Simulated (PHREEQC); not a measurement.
Predominance of Ag at 40 °C: total Ag 2e-08 mol/kgw, C(4) 0.00022, S(6) 0.0017, in an inert sodium salt; pH is set by adding NaOH or an inert acid, and the ionic strength runs from 0.016 to 0.46 mol/kgw over the map. No CO2 enters from the air. The second axis is pe, inside the stability field of water, with full redox equilibrium; C(-4) is shut off. Only these solids could form: Ag2O, Ag2CO3, Ag2SO4, Acanthite, AgMetal.  Each point names the form that holds most of the Ag.

Model: ion-association model, wateq4f.dat, run in PHREEQC.

**Question.** Which form predominates at each of these points? (1) pH 12, pe -7 (Eh -0.43 V); (2) pH 1, pe 0.5 (Eh 0.03 V); (3) pH 2, pe 0.5 (Eh 0.03 V); (4) pH 3, pe 6.5 (Eh 0.40 V); (5) pH 7, pe -5.5 (Eh -0.34 V); (6) pH 13, pe 0.5 (Eh 0.03 V); (7) pH 7, pe 6.5 (Eh 0.40 V).

**Answer.** (1) AgMetal (solid); (2) AgHS (aq); (3) AgHS (aq); (4) Ag+; (5) Ag(HS)2-; (6) AgMetal (solid); (7) Ag+.

Phases and species missing from the database can't appear, and slow reactions may keep a real system off this map. At this temperature some constants are extrapolated from 25 °C, and those without enthalpy data are left unchanged.
